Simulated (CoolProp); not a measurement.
The fluid at 298.15 K and 0.93 MPa (stagnation) flows isentropically through a choked orifice. The same conditions are run with several fluids, on thermodynamics alone (safety and materials aside).

Values from CoolProp's reference Helmholtz-energy equation of state of each fluid (sulfur hexafluoride: Guder 2009; R410A: Lemmon 2003; nitrogen: Span 2000; CHF3 (R23): Penoncello 2003; hydrogen sulfide: Lemmon 2006). Blends and air are pseudo-pure fits.

```
fluid                throat to inlet pressure ratio  mass flux (kg/(m² s))  throat temperature (K)
-------------------  ------------------------------  ---------------------  ----------------------
sulfur hexafluoride                           0.596                   4650                   282.8
R410A                                         0.578                   3420                   272.7
nitrogen                                      0.527                   2150                   248.1
CHF3 (R23)                                    0.567                   3310                   269.4
hydrogen sulfide                              0.543                   2400                   255.7
```
